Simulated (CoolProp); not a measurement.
n-dodecane at 298.15 K and 2.29 MPa flows at 1.9 m/s in a round tube of 20 mm bore and 45 µm roughness, fully developed (64/Re and Nu = 3.66 if laminar; Colebrook and Gnielinski if turbulent). Each further row changes one setting.

Values from CoolProp's reference Helmholtz-energy equation of state, Lemmon 2004. It is a short technical equation, of lower accuracy than the large ones.

| case | Reynolds number | Darcy friction factor | pressure drop (Pa/m) | heat-transfer coefficient (W/(m² K)) | mass flow (kg/h) |
|---|---|---|---|---|---|
| as stated | 20300 | 0.0301 | 2030 | 1740 | 1610 |
| velocity 3.8 m/s | 40700 | 0.0276 | 7450 | 3390 | 3210 |
| diameter 40 mm | 40700 | 0.0251 | 845 | 1600 | 6420 |

Viscosity comes from a separate model (Huber 2004). Thermal conductivity comes from a separate model (Huber 2004).
